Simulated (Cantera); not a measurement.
An adiabatic, constant-pressure homogeneous reactor starts with 4.86 % C₂H₄, 15.4 % O₂, 79.8 % N₂, equivalence ratio 0.95, at 1123 K and 760 Torr.

Cantera simulation using GRI-Mech 3.0 (53 species, 325 reactions); the numbers are that mechanism's predictions, not measurements. GRI-Mech 3.0 was tuned for natural gas; its chemistry of ethylene as a main component is partial and can be far from experiment.

Question: Predict: time of steepest temperature rise; temperature at 1.00 s; equilibrium temperature; x(O₂) at 1.00 s; x(H₂) at 1.00 s; x(HCO) at 1.00 s; x(HO₂) at 1.00 s.

Answer: 
```json
{
 "time_of_steepest_temperature_rise": "3.86 ms",
 "temperature at 1.00 s": "2506 K",
 "equilibrium_temperature": "2506 K",
 "x(O₂) at 1.00 s": "0.0155 (gas-phase equilibrium 0.0155)",
 "x(H₂) at 1.00 s": "0.00428 (gas-phase equilibrium 0.00428)",
 "x(HCO) at 1.00 s": "5.39e-9 (gas-phase equilibrium 5.39e-9)",
 "x(HO₂) at 1.00 s": "1.92e-6 (gas-phase equilibrium 1.92e-6)"
}
```
